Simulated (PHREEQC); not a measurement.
PHREEQC input (ion-association model, wateq4f.dat):

```
SOLUTION_MASTER_SPECIES
  Tma  Tma+  0  Tma  74.145  # tetramethylammonium, taken as a free cation
SOLUTION_SPECIES
  Tma+ = Tma+
    -log_k 0
    -gamma 4.0 0
SOLUTION 1
  temp 25
  units mmol/kgw
  pH 7 charge
  Li 2.2
  Si 0.0099
  Cl 3.9
  Tma 3.9
  C(4) 1 CO2(g) -1
END
```

Output (species under 1e-08 mol/kgw left out):

```
Initial solution 1.

-----------------------------Solution composition------------------------------

	Elements           Molality       Moles

	C(4)              5.600e-03   5.600e-03  Equilibrium with CO2(g)
	Cl                3.900e-03   3.900e-03
	Li                2.200e-03   2.200e-03
	Si                9.900e-06   9.900e-06
	Tma               3.900e-03   3.900e-03

----------------------------Description of solution----------------------------

                                       pH  =   6.127      Charge balance
                                       pe  =   4.000
                        Activity of water  =   1.000
                 Ionic strength (mol/kgw)  =   6.101e-03
                       Mass of water (kg)  =   1.000e+00
                 Total alkalinity (eq/kg)  =   2.200e-03
                       Total CO2 (mol/kg)  =   5.600e-03
                       Temperature (°C)  =  25.00
                  Electrical balance (eq)  =  -2.178e-11
 Percent error, 100*(Cat-|An|)/(Cat+|An|)  =  -0.00
                               Iterations  =   5
                                  Total H  = 1.110147e+02
                                  Total O  = 5.551966e+01

----------------------------Distribution of species----------------------------

                                               Log       Log       Log    mole V
   Species          Molality    Activity  Molality  Activity     Gamma  cm³/mol

   H+              8.034e-07   7.457e-07    -6.095    -6.127    -0.032      0.00
   OH-             1.460e-08   1.342e-08    -7.836    -7.872    -0.037     (0)
   H2O             5.551e+01   9.997e-01     1.744    -0.000     0.000     18.07
C(4)          5.600e-03
   CO2             3.400e-03   3.405e-03    -2.469    -2.468     0.001     (0)
   HCO3-           2.200e-03   2.030e-03    -2.657    -2.692    -0.035     (0)
   CO3-2           1.762e-07   1.277e-07    -6.754    -6.894    -0.140     (0)
Cl            3.900e-03
   Cl-             3.900e-03   3.586e-03    -2.409    -2.445    -0.036     (0)
Li            2.200e-03
   Li+             2.200e-03   2.032e-03    -2.658    -2.692    -0.035     (0)
Si            9.900e-06
   H4SiO4          9.898e-06   9.912e-06    -5.004    -5.004     0.001     (0)
Tma           3.900e-03
   Tma+            3.900e-03   3.589e-03    -2.409    -2.445    -0.036     (0)

------------------------------Saturation indices-------------------------------

  Phase               SI** log IAP   log K(298 K,   1 atm)

  Chalcedony       -1.45     -5.00   -3.55  SiO2
  CO2(g)           -1.00     -2.47   -1.47  CO2
  Cristobalite     -1.42     -5.00   -3.59  SiO2
  H2(g)           -20.25    -23.40   -3.15  H2
  H2O(g)           -1.51     -0.00    1.51  H2O
  O2(g)           -42.68    -45.57   -2.89  O2
  Quartz           -1.02     -5.00   -3.98  SiO2
  Silicagel        -1.99     -5.00   -3.02  SiO2
  SiO2(a)          -2.29     -5.00   -2.71  SiO2

**For a gas, SI = log10(fugacity). Fugacity = pressure * phi / 1 atm.
  For ideal gases, phi = 1.
```

This is a speciation only: nothing precipitates in the calculation. (CH3)4N+ isn't in the database: it is added as a free cation with an ion size of 4 Å. Rows of some solids may be left out of the saturation table. The pe isn't typed and stays at its default of 4, so the indices of metals, sulfur and redox gases mean little.
